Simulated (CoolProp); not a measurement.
The fluid at 298.15 K and 0.0437 MPa is throttled through a valve to 0.0202 MPa with no heat exchange. The same conditions are run with several fluids, on thermodynamics alone (safety and materials aside).

The numbers come from the reference Helmholtz-energy equation of state of each fluid (R1224YDZ: Akasaka 2023; C2F6 (R116): Lemmon 2006; CHF3 (R23): Penoncello 2003; CF4 (R14): Platzer 1990; CH3F (R41): Lemmon 2006) in CoolProp. The equations of Platzer and Polt are older, rougher fits.

```json
[
 {"fluid": "R1224YDZ", "temperature change (K)": "?", "final density (kg/m³)": "?"},
 {"fluid": "C2F6 (R116)", "temperature change (K)": "?", "final density (kg/m³)": "?"},
 {"fluid": "CHF3 (R23)", "temperature change (K)": "?", "final density (kg/m³)": "?"},
 {"fluid": "CF4 (R14)", "temperature change (K)": "?", "final density (kg/m³)": "0.718"},
 {"fluid": "CH3F (R41)", "temperature change (K)": "?", "final density (kg/m³)": "0.278"}
]
```

Problem. Fill in the missing entries.

Solution. 
- R1224YDZ, temperature change (K): -0.9
- R1224YDZ, final density (kg/m³): 1.22
- C2F6 (R116), temperature change (K): -0.2
- C2F6 (R116), final density (kg/m³): 1.13
- CHF3 (R23), temperature change (K): -0.3
- CHF3 (R23), final density (kg/m³): 0.572
- CF4 (R14), temperature change (K): -0.1
- CH3F (R41), temperature change (K): -0.4
